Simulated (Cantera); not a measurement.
What does this Cantera script print?

```python
import numpy as np
import cantera as ct

gas_names = """
    C CF CF2 CF3 CF4 CH CHF3 CH2 CH2F2 CH3 CH3F CH4 C2 C2F2 C2F4 C2H C2HF C2H2,acetylene C2H2,vinylidene
    C2H3,vinyl C2H4 C2H5 C2H6 C3 C3H3,propargyl C3H4,allene C3H4,propyne C3H4,cyclo- C3H5,allyl
    C3H6,propylene C3H6,cyclo- C3H7,n-propyl C3H7,i-propyl C3H8 C4 C4H2 C4H4,1,3-cyclo- C4H6,butadiene
    C4H6,2-butyne C4H6,cyclo- C4H8,1-butene C4H8,cis2-buten C4H8,tr2-butene C4H8,isobutene C4H8,cyclo-
    C4H9,n-butyl C4H9,i-butyl C4H9,s-butyl C4H9,t-butyl C4H10,isobutane C4H10,n-butane C5 C5H6,1,3cyclo-
    C5H8,cyclo- C5H10,1-pentene C5H10,cyclo- C5H11,pentyl C5H11,t-pentyl C5H12,n-pentane C5H12,i-pentane
    CH3C(CH3)2CH3 C6H2 C6H5,phenyl C6H6 C6H10,cyclo- C6H12,1-hexene C6H12,cyclo- C6H13,n-hexyl
    C7H7,benzyl C7H8 C7H14,1-heptene C7H15,n-heptyl C7H16,n-heptane C8H8,styrene C8H10,ethylbenz
    C8H16,1-octene C8H17,n-octyl C8H18,isooctane C8H18,n-octane C9H19,n-nonyl C10H8,naphthale
    C10H21,n-decyl C12H9,o-bipheny C12H10,bipheny F F2 H HF H2 H2F2 H3F3 H4F4 H5F5 H6F6 H7F7
""".split()
cond_names = """
    C(gr) C6H6(L) C7H8(L) C8H18(L),n-octa
""".split()


def load(file, names, dense=False):
    # The tables refer to 1 bar. Condensed volumes are neglected.
    table = {s.name: s for s in ct.Species.list_from_file(file)}
    out = []
    for n in names:
        d = dict(table[n].input_data)
        d["thermo"] = dict(d["thermo"], **{"reference-pressure": 1e5})
        if dense:
            d["equation-of-state"] = {"model": "constant-volume", "density": "1e6 g/cm^3"}
        out.append(ct.Species.from_dict(d))
    return out


gas = ct.Solution(thermo="ideal-gas", species=load("nasa_gas.yaml", gas_names))
cond = {s.name: ct.Solution(thermo="fixed-stoichiometry", species=[s], name=s.name)
        for s in load("nasa_condensed.yaml", cond_names, dense=True)}
atoms = {
    'C2F6': {'C': 2, 'F': 6},
    'H2': {'H': 2},
}
top_T = {'C(gr)': 4500}  # K; cautious upper limits of use, not melting points


def equilibrate(T, P, feed):
    n = {}
    for name, mol in feed.items():
        for a, k in atoms[name].items():
            n[a] = n.get(a, 0.0) + k * mol
    gas.TPX = T, P, n
    mass = sum(n.values()) * gas.mean_molecular_weight
    gas.equilibrate("TP")
    valid = [c for c in cond.values() if c.min_temp <= T <= top_T.get(c.name, c.max_temp)]
    mix = ct.Mixture([(gas, mass / gas.mean_molecular_weight)] + [(c, 0.0) for c in valid])
    mix.T, mix.P = T, P
    mix.equilibrate("TP", solver="vcs", rtol=1e-11, max_steps=5000)
    return mix


results = []
feed = {'C2F6': 1, 'H2': 2.9}  # mol
T = 2300  # K
P = 160  # Pa
mix = equilibrate(T, P, feed)
results.append((T, P, feed, dict(zip(mix.species_names, mix.species_moles))))
x = sorted(zip(gas.X, gas.species_names), reverse=True)
print(f"T = {T:g} K  P = {P:g} Pa  gas = {mix.phase_moles(0):.4g} mol")
print("   x: " + "  ".join(f"{s} {v:.3e}" for v, s in x if v > 0.001))
print("   condensed (mol): " + ("  ".join(f"{mix.phase(i).name} {mix.phase_moles(i):.4g}"
      for i in range(1, mix.n_phases) if mix.phase_moles(i) > 1e-12) or "none"))
```

It prints:

```
T = 2300 K  P = 160 Pa  gas = 6.007 mol
   x: HF 9.633e-01  F 3.309e-02  H 2.022e-03
   condensed (mol): C(gr) 1.991
```

Method: chemical equilibrium by Gibbs-energy minimisation in Cantera with the NASA 1993 tables (ideal gas, pure condensed phases). The feed counts by its element totals alone.
